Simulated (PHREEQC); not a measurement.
Predominance of Fe at 25 °C: total Fe 3e-06 mol/kgw, F 0.034, in an inert sodium salt; pH is set by adding NaOH or an inert acid, and the ionic strength runs from 0.10 to 0.24 mol/kgw over the map. No CO2 enters from the air. The second axis is pe, inside the stability field of water, with full redox equilibrium. The run lets Goethite, Magnetite precipitate or redissolve, and no other solid.  Each point names the form that holds most of the Fe.

Model: ion-association model, wateq4f.dat, run in PHREEQC.

Question: Which form predominates at each of these points? (1) pH 3, pe 13 (Eh 0.77 V); (2) pH 4, pe 0 (Eh 0.00 V); (3) pH 3, pe 16 (Eh 0.95 V); (4) pH 13, pe -2 (Eh -0.12 V); (5) pH 8, pe 3 (Eh 0.18 V); (6) pH 13, pe -9 (Eh -0.53 V).

Answer: (1) FeF3 (aq); (2) Fe+2; (3) FeF3 (aq); (4) Goethite (solid); (5) Goethite (solid); (6) Magnetite (solid).

Phases and species missing from the database can't appear, and slow reactions may keep a real system off this map. Fluoro complexes past AlF4- and FeF3 are missing from the database. Solid Fe(OH)2 and iron metal are not in the database.
